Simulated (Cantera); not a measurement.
What does this Cantera script print?

```python
import numpy as np
import cantera as ct

gas_names = [...]  # 136 gases of nasa_gas.yaml made of C, H, N, O
cond_names = """
    C(gr) C6H6(L) C7H8(L) C8H18(L),n-octa H2O(s) H2O(L)
""".split()


# ... load() reads the species with a 1 bar reference pressure and builds the phases ...
atoms = {
    'C2H4': {'C': 2, 'H': 4},
    'O2': {'O': 2},
    'N2': {'N': 2},
}
top_T = {'C(gr)': 4500}  # K; cautious upper limits of use, not melting points


# ... equilibrate(T, P, feed) seeds the gas with the atoms and calls Mixture.equilibrate('TP', solver="vcs", rtol=1e-11, max_steps=5000) ...
results = []
T = 600  # K
P = 100000  # Pa
for m in [4.5, 8.8, 13, 17, 22, 26, 30]:
    feed = {'C2H4': 1, 'O2': 1, 'N2': m}  # mol
    mix = equilibrate(T, P, feed)
    results.append((T, P, feed, dict(zip(mix.species_names, mix.species_moles))))

top = {s: max(r[3][s] / sum(r[3][g] for g in gas_names) for r in results) for s in gas_names}
cols = sorted((s for s in top if top[s] > 0.0001), key=lambda s: -top[s])[:9]
seen = [c for c in cond_names if any(r[3].get(c, 0) > 1e-12 for r in results)]
print("log10 of partial pressures in bar; condensed amounts in mol")
print(f"{'n(N2)':>10s}" + "".join(f"{s[:9]:>10s}" for s in cols + seen))
for T, P, feed, n in results:
    ng = sum(n[g] for g in gas_names)
    print(f"{feed['N2']:10.4g}" + "".join(f"{np.log10(max(n[s] / ng * P / 1e5, 1e-99)):10.3f}" for s in cols)
          + "".join(f"{n.get(c, 0):10.4g}" for c in seen))
```

It prints:

```
log10 of partial pressures in bar; condensed amounts in mol
     n(N2)        N2       H2O       CO2       CH4        H2        CO       NH3     C(gr)
       4.5    -0.165    -0.773    -1.171    -1.257    -1.616    -3.466    -3.887      1.19
       8.8    -0.093    -0.997    -1.384    -1.493    -1.734    -3.572    -4.028     1.197
        13    -0.066    -1.144    -1.521    -1.649    -1.812    -3.641    -4.131     1.202
        17    -0.051    -1.249    -1.620    -1.762    -1.868    -3.690    -4.209     1.206
        22    -0.040    -1.354    -1.716    -1.875    -1.925    -3.739    -4.289      1.21
        26    -0.035    -1.424    -1.780    -1.951    -1.963    -3.770    -4.342     1.213
        30    -0.030    -1.484    -1.835    -2.017    -1.996    -3.798    -4.390     1.215
```

These are equilibrium values from Cantera (NASA tables, ideal gas, pure condensed phases), not measurements of a reactor.
